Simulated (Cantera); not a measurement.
Input: 1 mol CuO, 1.9 mol CH4, 2.3 mol N2, 11 mol CO, equilibrated at 1800 K.

These are equilibrium values from Cantera (NASA tables, ideal gas, pure condensed phases), not measurements of a reactor. Candidate condensed phases: C, C6H6, C7H8, C8H18, Cu, CuO, Cu(OH)2, Cu2O, H2O; 139 gas species. Rates play no part.

**Question.** At 0.0320 bar, list the 4 most abundant gas species with their mole fractions, and the condensed phases.

**Answer.** CO 0.651, H2 0.205, N2 0.124, Cu 0.0169. Condensed: C(graphite) + Cu(l).
